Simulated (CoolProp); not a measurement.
A single-stage vapour-compression cycle with the fluid: evaporating at 329.15 K (dew point), condensing at 364.15 K (bubble point), superheat 10 K, subcooling 8 K, compressor efficiency 0.75, no pressure losses. The same conditions are run with several fluids, on thermodynamics alone (safety and materials aside).

Model: reference Helmholtz-energy equation of state of each fluid (dimethyl ether: Wu 2011; R236EA: Rui 2013; CF3OCH3 (HFE-143m): Akasaka 2012; n-perfluoropentane: Gao 2022; propyne: Polt 1992; tetrahydrofuran: Fiedler 2023), in CoolProp. The equations of Platzer and Polt are older, rougher fits.

**Question.** Rank dimethyl ether, R236EA, CF3OCH3 (HFE-143m), n-perfluoropentane, propyne, tetrahydrofuran by cooling COP, highest first.

**Answer.** tetrahydrofuran (6.69), R236EA (6.05), propyne (5.95), dimethyl ether (5.90), n-perfluoropentane (5.81), CF3OCH3 (HFE-143m) (5.41)

```csv
fluid,pressure ratio,discharge temperature (K),refrigerating effect (kJ/kg),volumetric capacity (kJ/m³)
dimethyl ether,2.10,384.5,293,7690
R236EA,2.39,369.5,111,3680
CF3OCH3 (HFE-143m),2.14,378.3,113,6790
n-perfluoropentane,2.55,364.2,60.1,1660
propyne,2.14,388.3,357,8000
tetrahydrofuran,2.95,384.9,385,729
```

The compression ends wet for: n-perfluoropentane.
